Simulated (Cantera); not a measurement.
Input (Python, Cantera) and output of one run.

```python
import numpy as np
import cantera as ct

gas_names = [...]  # 123 gases of nasa_gas.yaml made of C, H, O, Si
cond_names = """
    C(gr) C6H6(L) C7H8(L) C8H18(L),n-octa H2O(s) H2O(L) Si(cr) Si(L) SiC(b) SiO2(Lqz) SiO2(hqz) SiO2(L)
""".split()


# ... load() reads the species with a 1 bar reference pressure and builds the phases ...
atoms = {
    'Si2H6': {'Si': 2, 'H': 6},
    'CO2': {'C': 1, 'O': 2},
    'H2': {'H': 2},
}
top_T = {'C(gr)': 4500, 'SiC(b)': 3050}  # K; cautious upper limits of use, not melting points


# ... equilibrate(T, P, feed) seeds the gas with the atoms and calls Mixture.equilibrate('TP', solver="vcs", rtol=1e-11, max_steps=5000) ...
results = []
feed = {'Si2H6': 1, 'CO2': 0.75, 'H2': 8.6}  # mol
for P in [5, 21, 85, 350, 1400, 5900, 24000, 100000]:
    for T in [1148, 1223, 1298, 1373, 1448, 1523, 1598, 1673, 1748, 1823]:
        mix = equilibrate(T, P, feed)
        results.append((T, P, feed, dict(zip(mix.species_names, mix.species_moles))))

for T, P, feed, n in results:
    print(f"{T:7g} {P:10.4g}  " + (" + ".join(c for c in cond_names if n.get(c, 0) > 1e-12) or "gas only"))
```

It prints:

```
   1148          5  Si(cr) + SiC(b) + SiO2(hqz)
   1223          5  Si(cr) + SiC(b) + SiO2(hqz)
   1298          5  SiC(b) + SiO2(hqz)
   1373          5  SiC(b)
   1448          5  SiC(b)
   1523          5  SiC(b)
   1598          5  SiC(b)
   1673          5  SiC(b)
   1748          5  SiC(b)
   1823          5  SiC(b)
   1148         21  Si(cr) + SiC(b) + SiO2(hqz)
   1223         21  Si(cr) + SiC(b) + SiO2(hqz)
   1298         21  Si(cr) + SiC(b) + SiO2(hqz)
   1373         21  SiC(b)
   1448         21  SiC(b)
   1523         21  SiC(b)
   1598         21  SiC(b)
   1673         21  SiC(b)
   1748         21  SiC(b)
   1823         21  SiC(b)
   1148         85  Si(cr) + SiC(b) + SiO2(hqz)
   1223         85  Si(cr) + SiC(b) + SiO2(hqz)
   1298         85  Si(cr) + SiC(b) + SiO2(hqz)
   1373         85  Si(cr) + SiC(b) + SiO2(hqz)
   1448         85  SiC(b)
   1523         85  SiC(b)
   1598         85  SiC(b)
   1673         85  SiC(b)
   1748         85  SiC(b)
   1823         85  SiC(b)
   1148        350  Si(cr) + SiC(b) + SiO2(hqz)
   1223        350  Si(cr) + SiC(b) + SiO2(hqz)
   1298        350  Si(cr) + SiC(b) + SiO2(hqz)
   1373        350  Si(cr) + SiC(b) + SiO2(hqz)
   1448        350  Si(cr) + SiC(b) + SiO2(hqz)
   1523        350  SiC(b)
   1598        350  SiC(b)
   1673        350  SiC(b)
   1748        350  SiC(b)
   1823        350  Si(L) + SiC(b)
   1148       1400  Si(cr) + SiC(b) + SiO2(hqz)
   1223       1400  Si(cr) + SiC(b) + SiO2(hqz)
   1298       1400  Si(cr) + SiC(b) + SiO2(hqz)
   1373       1400  Si(cr) + SiC(b) + SiO2(hqz)
   1448       1400  Si(cr) + SiC(b) + SiO2(hqz)
   1523       1400  Si(cr) + SiC(b) + SiO2(hqz)
   1598       1400  SiC(b)
   1673       1400  SiC(b)
   1748       1400  SiC(b)
   1823       1400  Si(L) + SiC(b)
   1148       5900  Si(cr) + SiC(b) + SiO2(hqz)
   1223       5900  Si(cr) + SiC(b) + SiO2(hqz)
   1298       5900  Si(cr) + SiC(b) + SiO2(hqz)
   1373       5900  Si(cr) + SiC(b) + SiO2(hqz)
   1448       5900  Si(cr) + SiC(b) + SiO2(hqz)
   1523       5900  Si(cr) + SiC(b) + SiO2(hqz)
   1598       5900  Si(cr) + SiC(b) + SiO2(hqz)
   1673       5900  SiC(b)
   1748       5900  SiC(b)
   1823       5900  Si(L) + SiC(b)
   1148    2.4e+04  Si(cr) + SiC(b) + SiO2(hqz)
   1223    2.4e+04  Si(cr) + SiC(b) + SiO2(hqz)
   1298    2.4e+04  Si(cr) + SiC(b) + SiO2(hqz)
   1373    2.4e+04  Si(cr) + SiC(b) + SiO2(hqz)
   1448    2.4e+04  Si(cr) + SiC(b) + SiO2(hqz)
   1523    2.4e+04  Si(cr) + SiC(b) + SiO2(hqz)
   1598    2.4e+04  Si(cr) + SiC(b) + SiO2(hqz)
   1673    2.4e+04  Si(cr) + SiC(b) + SiO2(hqz)
   1748    2.4e+04  Si(L) + SiC(b) + SiO2(L)
   1823    2.4e+04  Si(L) + SiC(b)
   1148      1e+05  Si(cr) + SiC(b) + SiO2(hqz)
   1223      1e+05  Si(cr) + SiC(b) + SiO2(hqz)
   1298      1e+05  Si(cr) + SiC(b) + SiO2(hqz)
   1373      1e+05  Si(cr) + SiC(b) + SiO2(hqz)
   1448      1e+05  Si(cr) + SiC(b) + SiO2(hqz)
   1523      1e+05  Si(cr) + SiC(b) + SiO2(hqz)
   1598      1e+05  Si(cr) + SiC(b) + SiO2(hqz)
   1673      1e+05  Si(cr) + SiC(b) + SiO2(hqz)
   1748      1e+05  Si(L) + SiC(b) + SiO2(L)
   1823      1e+05  Si(L) + SiC(b) + SiO2(L)
```

Method: chemical equilibrium by Gibbs-energy minimisation in Cantera with the NASA 1993 tables (ideal gas, pure condensed phases). The feed counts by its element totals alone. Each liquid is taken as pure. Mutual solubility and eutectic melting of coexisting phases are not modelled. The tables hold silica as quartz up to 1696 K and as liquid above; real silica turns to tridymite and cristobalite and melts near 1996 K.
